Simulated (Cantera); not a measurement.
Source: NASA polynomial tables (part measured, part estimated), evaluated in Cantera. Values are per mole of reaction as written; species without (g) are pure solids or liquids, kept so even where they would boil at 1 bar.

3 H2O2(g) + 2 AlN + 10 Al → 2 NH3(g) + 6 Al2O(g), with ΔH° = 81.8 kJ and ΔS° = 872.4 J/K at 300 K.

Question: How far is the shortcut ΔG° ≈ ΔH°(300 K) − T·ΔS°(300 K) from the full temperature-dependent value at 998, 1198, 1398, 1598, 1798, 1998 K?

Answer: 
```tsv
T (K)	shortcut (kJ)	full (kJ)	difference (kJ)	difference in log10 K	condensed phases
998	-788.8	-744.5	-44.3	2.32	AlN(s), Al(l)
1198	-963.3	-873.0	-90.4	3.94	AlN(s), Al(l)
1398	-1137.8	-997.2	-140.6	5.25	AlN(s), Al(l)
1598	-1312.3	-1117.8	-194.5	6.36	AlN(s), Al(l)
1798	-1486.7	-1235.3	-251.5	7.31	AlN(s), Al(l)
1998	-1661.2	-1349.9	-311.3	8.14	AlN(s), Al(l)
```
The shortcut ignores heat capacities and the phase changes listed.
